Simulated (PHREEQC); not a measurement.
PHREEQC input (ion-association model, phreeqc.dat):

```
SOLUTION 1
  temp 25
  units mol/kgw
  pH 7 charge
  S(6) 0.22
  Zn 0.22
  Cl 0.068
  K 0.068
END
```

Output (species under 1e-08 mol/kgw left out):

```
Initial solution 1.

-----------------------------Solution composition------------------------------

	Elements           Molality       Moles

	Cl                6.800e-02   6.800e-02
	K                 6.800e-02   6.800e-02
	S(6)              2.200e-01   2.200e-01
	Zn                2.200e-01   2.200e-01

----------------------------Description of solution----------------------------

                                       pH  =   5.358      Charge balance
                                       pe  =   4.000
    Specific Conductance (µS/cm,  25°C)  = 18609
                        Density (g/cm³)  =   1.03555
                               Volume (L)  =   1.00486
                        Activity of water  =   0.993
                 Ionic strength (mol/kgw)  =   4.989e-01
                       Mass of water (kg)  =   1.000e+00
                 Total alkalinity (eq/kg)  =   5.087e-16
                       Temperature (°C)  =  25.00
                  Electrical balance (eq)  =   8.382e-13
 Percent error, 100*(Cat-|An|)/(Cat+|An|)  =   0.00
                               Iterations  =   7
                                  Total H  = 1.110125e+02
                                  Total O  = 5.638623e+01

----------------------------Distribution of species----------------------------

                                               Log       Log       Log    mole V
   Species          Molality    Activity  Molality  Activity     Gamma  cm³/mol

   H+              5.742e-06   4.389e-06    -5.241    -5.358    -0.117      0.00
   H2O             5.551e+01   9.928e-01     1.744    -0.003     0.000     18.07
Cl            6.800e-02
   Cl-             6.375e-02   4.144e-02    -1.196    -1.383    -0.187     18.69
   ZnCl+           4.013e-03   2.610e-03    -2.397    -2.583    -0.187    -15.35
   ZnCl2           1.010e-04   1.132e-04    -3.996    -3.946     0.050    102.03
   ZnCl3-          8.096e-06   5.266e-06    -5.092    -5.279    -0.187     13.75
   ZnOHCl          6.474e-06   7.262e-06    -5.189    -5.139     0.050     (0)
   ZnCl4-2         5.081e-07   1.094e-07    -6.294    -6.961    -0.667    149.32
K             6.800e-02
   K+              6.196e-02   3.989e-02    -1.208    -1.399    -0.191      9.56
   KSO4-           6.037e-03   4.178e-03    -2.219    -2.379    -0.160     34.74
S(6)          2.200e-01
   ZnSO4           7.288e-02   8.176e-02    -1.137    -1.087     0.050     21.71
   SO4-2           7.251e-02   1.491e-02    -1.140    -1.827    -0.687     17.06
   Zn(SO4)2-2      3.428e-02   9.906e-03    -1.465    -2.004    -0.539     -6.88
   KSO4-           6.037e-03   4.178e-03    -2.219    -2.379    -0.160     34.74
   HSO4-           8.676e-06   6.361e-06    -5.062    -5.196    -0.135     40.87
Zn            2.200e-01
   Zn+2            1.087e-01   2.340e-02    -0.964    -1.631    -0.667    -24.20
   ZnSO4           7.288e-02   8.176e-02    -1.137    -1.087     0.050     21.71
   Zn(SO4)2-2      3.428e-02   9.906e-03    -1.465    -2.004    -0.539     -6.88
   ZnCl+           4.013e-03   2.610e-03    -2.397    -2.583    -0.187    -15.35
   ZnCl2           1.010e-04   1.132e-04    -3.996    -3.946     0.050    102.03
   ZnCl3-          8.096e-06   5.266e-06    -5.092    -5.279    -0.187     13.75
   ZnOH+           7.914e-06   5.802e-06    -5.102    -5.236    -0.135     (0)
   ZnOHCl          6.474e-06   7.262e-06    -5.189    -5.139     0.050     (0)
   ZnCl4-2         5.081e-07   1.094e-07    -6.294    -6.961    -0.667    149.32
   Zn(OH)2         1.343e-08   1.507e-08    -7.872    -7.822     0.050     (0)

------------------------------Saturation indices-------------------------------

  Phase               SI** log IAP   log K(298 K,   1 atm)

  H2(g)           -18.76    -21.87   -3.10  H2
  H2O(g)           -1.51     -0.00    1.50  H2O
  O2(g)           -45.76    -48.66   -2.89  O2
  Sylvite          -3.68     -2.78    0.90  KCl
  Zn(OH)2(e)       -2.42      9.08   11.50  Zn(OH)2

**For a gas, SI = log10(fugacity). Fugacity = pressure * phi / 1 atm.
  For ideal gases, phi = 1.
```

This is a speciation only: nothing precipitates in the calculation. Species that the database lacks are ignored. Rows of some solids may be left out of the saturation table. The pe isn't typed and stays at its default of 4, so the indices of metals, sulfur and redox gases mean little. The printed conductance leaves out ions that have no diffusion coefficient in the database.
